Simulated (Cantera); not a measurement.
Predominance diagram of V at 1750 K against the partial pressures of O₂ and N₂ (log10, bar). Cantera with NASA thermochemical tables; ideal gases at 1 bar, condensed phases pure. Candidates: V(s), VN(s), VO(s), V₂O₃(s), V₂O₄(s), V₂O₅(l). Only these pure phases compete in this equilibrium. VN, VO: taken at fixed stoichiometry. Not in the tables: V₃O₅ to V₆O₁₃, V₂N.

```
log p(N₂) \ log p(O₂)
        columns: -13, -12, -11, -10, -9, -8, -7, -6, -5, -4, -3, -2, -1, 0
      0  A B B B B B B B B C C C C D
   -1.5  E B B B B B B B B C C C C D
     -3  E B B B B B B B B C C C C D
   -4.5  E B B B B B B B B C C C C D
     -6  E B B B B B B B B C C C C D
   -7.5  E B B B B B B B B C C C C D
     -9  E B B B B B B B B C C C C D
  -10.5  E B B B B B B B B C C C C D
    -12  E B B B B B B B B C C C C D
```

A: VN(s); B: V₂O₃(s); C: V₂O₄(s); D: V₂O₅(l); E: VO(s).
